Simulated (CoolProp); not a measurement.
The fluid at 298.15 K and 0.409 MPa is throttled through a valve to 0.137 MPa with no heat exchange. The same conditions are run with several fluids, on thermodynamics alone (safety and materials aside).

The numbers come from the reference Helmholtz-energy equation of state of each fluid (normal hydrogen: Leachman 2009; methane: Setzmann 1991; R1234yf: Lemmon 2022; carbonyl sulfide: Lemmon 2006; hydrogen chloride: Thol 2018) in CoolProp.

```
fluid              temperature change (K)  final density (kg/m³)
-----------------  ----------------------  ---------------------
normal hydrogen                      +0.1                  0.111
methane                              -1.2                  0.892
R1234yf                              -5.4                   6.63
carbonyl sulfide                     -5.7                   3.44
hydrogen chloride                    -4.3                   2.06
```
